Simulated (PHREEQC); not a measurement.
PHREEQC input (ion-association model, wateq4f.dat):

```
SOLUTION_MASTER_SPECIES
  Tma  Tma+  0  Tma  74.145  # tetramethylammonium, taken as a free cation
SOLUTION_SPECIES
  Tma+ = Tma+
    -log_k 0
    -gamma 4.0 0
SOLUTION 1
  temp 25
  units mol/kgw
  pH 7 charge
  K 0.12
  Si 0.00039
  Cl 7.1e-05
  Tma 7.1e-05
END
```

Output (species under 1e-08 mol/kgw left out):

```
Initial solution 1.

-----------------------------Solution composition------------------------------

	Elements           Molality       Moles

	Cl                7.100e-05   7.100e-05
	K                 1.200e-01   1.200e-01
	Si                3.900e-04   3.900e-04
	Tma               7.100e-05   7.100e-05

----------------------------Description of solution----------------------------

                                       pH  =  12.952      Charge balance
                                       pe  =   4.000
                        Activity of water  =   0.996
                 Ionic strength (mol/kgw)  =   1.203e-01
                       Mass of water (kg)  =   1.000e+00
                 Total alkalinity (eq/kg)  =   1.200e-01
                       Temperature (°C)  =  25.00
                  Electrical balance (eq)  =  -1.126e-16
 Percent error, 100*(Cat-|An|)/(Cat+|An|)  =  -0.00
                               Iterations  =  12
                                  Total H  = 1.111328e+02
                                  Total O  = 5.562717e+01

----------------------------Distribution of species----------------------------

                                               Log       Log       Log    mole V
   Species          Molality    Activity  Molality  Activity     Gamma  cm³/mol

   OH-             1.194e-01   8.923e-02    -0.923    -1.049    -0.126     (0)
   H2O             5.551e+01   9.959e-01     1.744    -0.002     0.000     18.07
Cl            7.100e-05
   Cl-             7.100e-05   5.328e-05    -4.149    -4.273    -0.125     (0)
K             1.200e-01
   K+              1.200e-01   9.006e-02    -0.921    -1.045    -0.125     (0)
Si            3.900e-04
   H2SiO4-2        2.175e-04   7.933e-05    -3.662    -4.101    -0.438     (0)
   H3SiO4-         1.724e-04   1.303e-04    -3.764    -3.885    -0.122     (0)
   H4SiO4          9.605e-08   9.874e-08    -7.018    -7.005     0.012     (0)
Tma           7.100e-05
   Tma+            7.100e-05   5.367e-05    -4.149    -4.270    -0.122     (0)

------------------------------Saturation indices-------------------------------

  Phase               SI** log IAP   log K(298 K,   1 atm)

  Chalcedony       -3.45     -7.00   -3.55  SiO2
  Cristobalite     -3.41     -7.00   -3.59  SiO2
  H2(g)           -33.90    -37.05   -3.15  H2
  H2O(g)           -1.51     -0.00    1.51  H2O
  O2(g)           -15.38    -18.28   -2.89  O2
  Quartz           -3.02     -7.00   -3.98  SiO2
  Silicagel        -3.98     -7.00   -3.02  SiO2
  SiO2(a)          -4.29     -7.00   -2.71  SiO2

**For a gas, SI = log10(fugacity). Fugacity = pressure * phi / 1 atm.
  For ideal gases, phi = 1.
```

This is a speciation only: nothing precipitates in the calculation. (CH3)4N+ isn't in the database: it is added as a free cation with an ion size of 4 Å. Rows of some solids may be left out of the saturation table. The pe isn't typed and stays at its default of 4, so the indices of metals, sulfur and redox gases mean little.
